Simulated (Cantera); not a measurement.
A freely propagating, adiabatic, planar premixed flame of C2H4 : O2 : N2 = 1 : 2.73 : 10.3 (molar parts), unburnt at 700 K and 0.610 bar; mixture-averaged transport, grid criteria slope 0.08 and curve 0.16, no radiation.

Computed with Cantera and GRI-Mech 3.0 (53 species, 325 reactions). GRI-Mech 3.0 was tuned for natural gas; its chemistry of ethylene as a main component is partial and can be far from experiment. Burning velocities carry a grid error of a few per cent, more on coarse grids.

### Question
How do the results move with these cheaper or finer settings: unity-Lewis-number transport; multicomponent transport; multicomponent+Soret transport; grid criteria slope 0.5, curve 1; grid criteria slope 0.25, curve 0.5; grid criteria slope 0.03, curve 0.06?

### Answer
```csv
setting,laminar burning velocity,thermal thickness,peak x(O),peak x(C2H2),grid points
as above,382 cm/s,0.362 mm,0.00990,0.00392,170
unity-Lewis-number transport,265 cm/s,0.380 mm,0.0108,0.00278,164
multicomponent transport,381 cm/s,0.366 mm,0.00990,0.00393,170
multicomponent+Soret transport,376 cm/s,0.362 mm,0.00996,0.00385,170
"grid criteria slope 0.5, curve 1",408 cm/s,0.433 mm,0.0100,0.00368,53
"grid criteria slope 0.25, curve 0.5",393 cm/s,0.391 mm,0.00997,0.00382,74
"grid criteria slope 0.03, curve 0.06",379 cm/s,0.356 mm,0.00987,0.00393,372
```
The base run took around 20 core-seconds (rough).
Unity Lewis numbers drop preferential diffusion, which matters most where H2 and H carry the flame; Soret adds thermal diffusion.
